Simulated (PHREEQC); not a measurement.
Predominance of Mn at 25 °C: total Mn 7e-05 mol/kgw, Br 0.038, in an inert sodium salt; pH is set by adding NaOH or an inert acid, and the ionic strength runs from 0.21 to 0.36 mol/kgw over the map. No CO2 enters from the air. The second axis is pe, inside the stability field of water, with full redox equilibrium. Solids allowed: Pyrochroite, Pyrolusite, Manganite, Hausmannite, Bixbyite. Others were left out.  Each point names the form that holds most of the Mn.

Model: ion-association model, wateq4f.dat, run in PHREEQC.

Task: Which form predominates at each of these points? (1) pH 9, pe 9.5 (Eh 0.56 V); (2) pH 12, pe -1 (Eh -0.06 V); (3) pH 7, pe 5 (Eh 0.30 V); (4) pH 9, pe -5.5 (Eh -0.33 V); (5) pH 12, pe 0.5 (Eh 0.03 V); (6) pH 13, pe 5 (Eh 0.30 V); (7) pH 13, pe -10 (Eh -0.59 V).

Result: (1) Pyrolusite (solid); (2) Hausmannite (solid); (3) Mn+2; (4) Mn+2; (5) Hausmannite (solid); (6) Pyrolusite (solid); (7) Pyrochroite (solid).

Phases and species missing from the database can't appear, and slow reactions may keep a real system off this map.  Bromine and chlorine redox is not in the database.
